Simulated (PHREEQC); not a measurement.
PHREEQC input (ion-association model, phreeqc.dat):

```
SOLUTION 1
  temp 65
  units mmol/kgw
  pH 7 charge
  F 1.89
  K 0.19
  Si 0.06
  Cl 1.4
END
```

Output (species under 1e-08 mol/kgw left out):

```
Initial solution 1.

-----------------------------Solution composition------------------------------

	Elements           Molality       Moles

	Cl                1.400e-03   1.400e-03
	F                 1.890e-03   1.890e-03
	K                 1.900e-04   1.900e-04
	Si                6.000e-05   6.000e-05

----------------------------Description of solution----------------------------

                                       pH  =   2.830      Charge balance
                                       pe  =   4.000
    Specific Conductance (µS/cm,  65°C)  = 1353
                        Density (g/cm³)  =   0.98060
                               Volume (L)  =   1.01989
                        Activity of water  =   1.000
                 Ionic strength (mol/kgw)  =   1.741e-03
                       Mass of water (kg)  =   1.000e+00
                 Total alkalinity (eq/kg)  =  -3.100e-03
                       Temperature (°C)  =  65.00
                  Electrical balance (eq)  =  -5.361e-19
 Percent error, 100*(Cat-|An|)/(Cat+|An|)  =  -0.00
                               Iterations  =   9
                                  Total H  = 1.110158e+02
                                  Total O  = 5.550646e+01

----------------------------Distribution of species----------------------------

                                               Log       Log       Log    mole V
   Species          Molality    Activity  Molality  Activity     Gamma  cm³/mol

   H+              1.551e-03   1.480e-03    -2.809    -2.830    -0.020      0.00
   H2O             5.551e+01   9.999e-01     1.744    -0.000     0.000     18.37
Cl            1.400e-03
   Cl-             1.400e-03   1.331e-03    -2.854    -2.876    -0.022     17.94
F             1.890e-03
   HF              1.547e-03   1.547e-03    -2.811    -2.810     0.000     13.65
   F-              3.386e-04   3.220e-04    -3.470    -3.492    -0.022     -1.97
   HF2-            2.302e-06   2.189e-06    -5.638    -5.660    -0.022     22.57
   SiF6-2          2.301e-08   1.887e-08    -7.638    -7.724    -0.086     42.77
K             1.900e-04
   K+              1.900e-04   1.806e-04    -3.721    -3.743    -0.022      9.80
Si            6.000e-05
   H4SiO4          5.998e-05   6.000e-05    -4.222    -4.222     0.000     49.88
   SiF6-2          2.301e-08   1.887e-08    -7.638    -7.724    -0.086     42.77

------------------------------Saturation indices-------------------------------

  Phase               SI** log IAP   log K(338 K,   1 atm)

  Chalcedony       -1.08     -4.22   -3.14  SiO2
  H2(g)           -13.82    -16.96   -3.14  H2
  H2O(g)           -0.61     -0.00    0.61  H2O
  O2(g)           -44.00    -47.07   -3.08  O2
  Quartz           -0.76     -4.22   -3.46  SiO2
  SiO2(a)          -1.80     -4.22   -2.42  SiO2
  Sylvite          -7.70     -6.62    1.08  KCl

**For a gas, SI = log10(fugacity). Fugacity = pressure * phi / 1 atm.
  For ideal gases, phi = 1.
```

This is a speciation only: nothing precipitates in the calculation. Constants without temperature data keep their 25 °C values here. SiF6-2 is the database's only silicon fluoride. Rows of some solids may be left out of the saturation table. The pe isn't typed and stays at its default of 4, so the indices of metals, sulfur and redox gases mean little. Solids whose constants lack an enthalpy keep their 25 °C log K in the table.
